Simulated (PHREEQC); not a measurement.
Part of a PHREEQC output (ion-association model, wateq4f.dat) (species under 1e-09 mol/kgw left out):

```
Initial solution 1.

-----------------------------Solution composition------------------------------

	Elements           Molality       Moles

	As(5)             2.900e-02   2.900e-02
	Na                6.000e-03   6.000e-03
	Ni                2.200e-03   2.200e-03
	S(6)              1.720e-02   1.720e-02

----------------------------Description of solution----------------------------

                                       pH  =   1.778      Charge balance
                                       pe  =   4.000
                        Activity of water  =   0.999
                 Ionic strength (mol/kgw)  =   3.590e-02
                       Mass of water (kg)  =   1.000e+00
                 Total alkalinity (eq/kg)  =  -5.300e-02
                       Temperature (°C)  =  55.00
                  Electrical balance (eq)  =  -4.805e-13
 Percent error, 100*(Cat-|An|)/(Cat+|An|)  =  -0.00
                               Iterations  =   9
                                  Total H  = 1.111234e+02
                                  Total O  = 5.569102e+01

----------------------------Distribution of species----------------------------

                                               Log       Log       Log    mole V
   Species          Molality    Activity  Molality  Activity     Gamma  cm³/mol

   H+              1.939e-02   1.668e-02    -1.712    -1.778    -0.065      0.00
   H2O             5.551e+01   9.988e-01     1.744    -0.001     0.000     18.28
As(5)         2.900e-02
   H3AsO4          2.264e-02   2.283e-02    -1.645    -1.641     0.004     (0)
   H2AsO4-         6.357e-03   5.285e-03    -2.197    -2.277    -0.080     (0)
   HAsO4-2         5.167e-08   2.468e-08    -7.287    -7.608    -0.321     (0)
Na            6.000e-03
   Na+             5.905e-03   4.923e-03    -2.229    -2.308    -0.079     (0)
   NaSO4-          9.538e-05   8.002e-05    -4.021    -4.097    -0.076     (0)
Ni            2.200e-03
   Ni+2            1.668e-03   7.969e-04    -2.778    -3.099    -0.321     (0)
   NiSO4           5.316e-04   5.360e-04    -3.274    -3.271     0.004     (0)
   Ni(SO4)2-2      1.301e-07   6.212e-08    -6.886    -7.207    -0.321     (0)
S(6)          1.720e-02
   HSO4-           1.097e-02   9.131e-03    -1.960    -2.039    -0.080     (0)
   SO4-2           5.603e-03   2.729e-03    -2.252    -2.564    -0.313     (0)
   NiSO4           5.316e-04   5.360e-04    -3.274    -3.271     0.004     (0)
   NaSO4-          9.538e-05   8.002e-05    -4.021    -4.097    -0.076     (0)
   Ni(SO4)2-2      1.301e-07   6.212e-08    -6.886    -7.207    -0.321     (0)

------------------------------Saturation indices-------------------------------

  Phase               SI** log IAP   log K(328 K,   1 atm)

  As2O5(cr)       -11.00     -3.28    7.72  As2O5
  Bunsenite       -10.39      0.46   10.85  NiO
  H2(g)           -11.56    -14.82   -3.27  H2
  H2O(g)           -0.81     -0.00    0.80  H2O
  Mirabilite       -7.34     -7.19    0.16  Na2SO4:10H2O
  Morenosite       -3.50     -5.67   -2.16  NiSO4:7H2O
  Ni(OH)2         -12.38      0.46   12.84  Ni(OH)2
  Ni3(AsO4)2:8H2O -18.17    -43.68  -25.51  Ni3(AsO4)2:8H2O
  Ni4(OH)6SO4     -36.30     -4.30   32.00  Ni4(OH)6SO4
  O2(g)           -50.89    -53.94   -3.05  O2
  Retgersite       -3.70     -5.67   -1.97  NiSO4:6H2O
  Thenardite       -6.96     -7.18   -0.22  Na2SO4

**For a gas, SI = log10(fugacity). Fugacity = pressure * phi / 1 atm.
  For ideal gases, phi = 1.
```

Task: What share of the Ni does its main species hold, and what mean charge does dissolved Ni carry?

Result: Ni+2 holds 76 % of the Ni; over all its species the charge per Ni is 1.52.

Precipitation was switched off in this run. Constants without temperature data keep their 25 °C values here. The database has no arsenate complexes of Ni. Rows of some solids may be left out of the saturation table. The pe isn't typed and stays at its default of 4, so the indices of metals, sulfur and redox gases mean little. Solids whose constants lack an enthalpy keep their 25 °C log K in the table.
